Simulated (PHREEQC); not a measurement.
PHREEQC input (ion-association model, phreeqc.dat):

```
SOLUTION 1
  temp 20
  units mol/kgw
  pH 7 charge
  S(-2) 0.00018
  Cl 0.073
END
```

Output (species under 1e-10 mol/kgw left out):

```
Initial solution 1.

-----------------------------Solution composition------------------------------

	Elements           Molality       Moles

	Cl                7.300e-02   7.300e-02
	S(-2)             1.800e-04   1.800e-04

----------------------------Description of solution----------------------------

                                       pH  =   1.213      Charge balance
                                       pe  =   4.000
    Specific Conductance (µS/cm,  20°C)  = 23545
                        Density (g/cm³)  =   0.99954
                               Volume (L)  =   1.00313
                        Activity of water  =   0.998
                 Ionic strength (mol/kgw)  =   7.300e-02
                       Mass of water (kg)  =   1.000e+00
                 Total alkalinity (eq/kg)  =  -7.300e-02
                       Temperature (°C)  =  20.00
                  Electrical balance (eq)  =   1.862e-17
 Percent error, 100*(Cat-|An|)/(Cat+|An|)  =   0.00
                               Iterations  =   9
                                  Total H  = 1.110858e+02
                                  Total O  = 5.550622e+01

----------------------------Distribution of species----------------------------

                                               Log       Log       Log    mole V
   Species          Molality    Activity  Molality  Activity     Gamma  cm³/mol

   H+              7.300e-02   6.127e-02    -1.137    -1.213    -0.076      0.00
   H2O             5.551e+01   9.975e-01     1.744    -0.001     0.000     18.05
Cl            7.300e-02
   Cl-             7.300e-02   5.770e-02    -1.137    -1.239    -0.102     18.12
S(-2)         1.800e-04
   H2S             1.800e-04   1.831e-04    -3.745    -3.737     0.007     37.14
   HS-             3.712e-10   2.920e-10    -9.430    -9.535    -0.104     20.56

------------------------------Saturation indices-------------------------------

  Phase               SI** log IAP   log K(293 K,   1 atm)

  H2(g)           -10.47    -13.55   -3.09  H2
  H2O(g)           -1.63     -0.00    1.63  H2O
  H2S(g)           -2.74    -10.75   -8.00  H2S
  O2(g)           -64.06    -66.92   -2.85  O2
  Sulfur            1.69      6.69    5.00  S

**For a gas, SI = log10(fugacity). Fugacity = pressure * phi / 1 atm.
  For ideal gases, phi = 1.
```

No solid was allowed to form. Complexes and solids missing from the database can't appear. Rows of some solids may be left out of the saturation table. The pe isn't typed and stays at its default of 4, so the indices of metals, sulfur and redox gases mean little.
